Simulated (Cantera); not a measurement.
Source: NASA polynomial tables (part measured, part estimated), evaluated in Cantera. Values are per mole of reaction as written; species without (g) are pure solids or liquids, kept so even where they would boil at 1 bar.

2 NH₃(g) + 5 Cr₂N + 3 NO(g) → 10 CrN + 3 H₂O(g)

| T (K) | ΔH° (kJ) | ΔS° (J/K) | ΔG° (kJ) | log10 K |
|---|---|---|---|---|
| 300 | -1452.5 | -403.0 | -1331.5 | 231.84 |
| 1073 | -1433.2 | -356.0 | -1051.3 | 51.18 |
| 1098 | -1433.8 | -356.4 | -1042.4 | 49.59 |
| 1123 | -1434.3 | -356.9 | -1033.5 | 48.07 |
| 1148 | -1434.9 | -357.5 | -1024.5 | 46.62 |
| 1173 | -1435.6 | -358.1 | -1015.6 | 45.22 |
| 1198 | (withheld) | (withheld) | (withheld) | (withheld) |
| 1223 | (withheld) | (withheld) | (withheld) | (withheld) |
| 1248 | -1437.9 | -360.0 | -988.7 | 41.38 |
| 1273 | -1438.8 | -360.7 | -979.7 | 40.20 |
| 1298 | -1439.7 | -361.4 | -970.6 | 39.06 |

Problem. What belongs in the gaps?

Solution. 
- 1198, ΔH° (kJ): -1436.3
- 1198, ΔS° (J/K): -358.7
- 1198, ΔG° (kJ): -1006.6
- 1198, log10 K: 43.89
- 1223, ΔH° (kJ): -1437.1
- 1223, ΔS° (J/K): -359.3
- 1223, ΔG° (kJ): -997.7
- 1223, log10 K: 42.61
